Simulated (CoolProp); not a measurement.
The fluid at 298.15 K and 15.5 MPa is throttled through a valve to 9.96 MPa with no heat exchange. The same conditions are run with several fluids, on thermodynamics alone (safety and materials aside).

Model: reference Helmholtz-energy equation of state of each fluid (isopentane: Lemmon 2006; toluene: Lemmon 2006; R143a: Lemmon and Jacobsen 2000; decamethyltetrasiloxane (MD2M): Thol 2017; isohexane: Lemmon 2006), in CoolProp.

```json
[
 {"fluid": "isopentane", "temperature change (K)": "+2.3", "final density (kg/m³)": "626"},
 {"fluid": "toluene", "temperature change (K)": "+2.6", "final density (kg/m³)": "867"},
 {"fluid": "R143a", "temperature change (K)": "+0.5", "final density (kg/m³)": "994"},
 {"fluid": "decamethyltetrasiloxane (MD2M)", "temperature change (K)": "+2.6", "final density (kg/m³)": "859"},
 {"fluid": "isohexane", "temperature change (K)": "+2.4", "final density (kg/m³)": "657"}
]
```
